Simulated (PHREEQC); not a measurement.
Synthetic water in mg/L, 53 °C, pH 6.62, pe 10.6: Na 417; K 30.4; Ca 131; Mg 83.4; Cl 600; S(6) as SO4 433; Alkalinity as HCO3 360; Ba 2.75; B 0.136; Pb 10.4; Br 27.2.

Na is adjusted to close the charge balance.
Valence states are taken as typed.

The numbers come from PHREEQC with the ion-association model, phreeqc.dat.

**Question.** The ionic strength comes out as 0.0375 mol/kgw. What activity coefficients do KSO4-, PbHCO3+, NaSO4-, Pb+2, Cl- get?

**Answer.** KSO4- 0.84, PbHCO3+ 0.83, NaSO4- 0.84, Pb+2 0.47, Cl- 0.82.

This is a speciation only: nothing precipitates in the calculation. Saturation is exceeded, for instance for Barite, Cerussite; the values hold only as long as no solid forms. Complexes and solids missing from the database can't appear. Away from 25 °C the constants follow the database's enthalpies or fits; those with neither stay at their 25 °C values.
